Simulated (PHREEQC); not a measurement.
Predominance of Ag at 25 °C: total Ag 0.0007 mol/kgw, Cl 0.0006, F 0.0022, in an inert sodium salt; pH is set by adding NaOH or an inert acid, and the ionic strength runs from 0.11 to 0.26 mol/kgw over the map. No CO2 enters from the air. The second axis is pe, inside the stability field of water, with full redox equilibrium. The run lets Cerargyrite, Ag2O, AgMetal precipitate or redissolve, and no other solid.  Each point names the form that holds most of the Ag.

Model: ion-association model, wateq4f.dat, run in PHREEQC.

Which form predominates at each of these points? (1) pH 11, pe -5 (Eh -0.30 V); (2) pH 3, pe 14 (Eh 0.83 V); (3) pH 7, pe 0 (Eh 0.00 V); (4) pH 5, pe 12 (Eh 0.71 V).

(1) AgMetal (solid); (2) Cerargyrite (solid); (3) AgMetal (solid); (4) Cerargyrite (solid).

Phases and species missing from the database can't appear, and slow reactions may keep a real system off this map.  Bromine and chlorine redox is not in the database.
